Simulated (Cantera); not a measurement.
Input: 1 mol CHF3, 0.1 mol H2, held at 1675 °C and 10.0 mbar.

Method: chemical equilibrium by Gibbs-energy minimisation in Cantera with the NASA 1993 tables (ideal gas, pure condensed phases). Gases not in the tables: C2F6 and larger saturated fluorocarbons. Equilibrium is a limit: real reactors are often held back by kinetics, nucleation or transport.

```csv
species,before,after
HF,0.706,0.636
H2,3.07e-8,0.357
H,1.98e-6,0.00675
CF4,0.242,<1e-9
CF2,0.0352,2.46e-9
F,0.0151,3.98e-6
CF3,0.00221,<1e-9
C2H2 (acetylene),<1e-9,0.000192
CF,5.37e-5,1.42e-8
"C(graphite), mol",0.525,0.998
```
Gas species are given as mole fractions.

### Question
Which change was made?
A) temperature from 1675 °C to 877 °C
B) CHF3 replaced by CF4
C) temperature from 1675 °C to 602 °C
D) H2 from 0.1 to 2.7 mol

### Answer
D, H2 from 0.1 to 2.7 mol
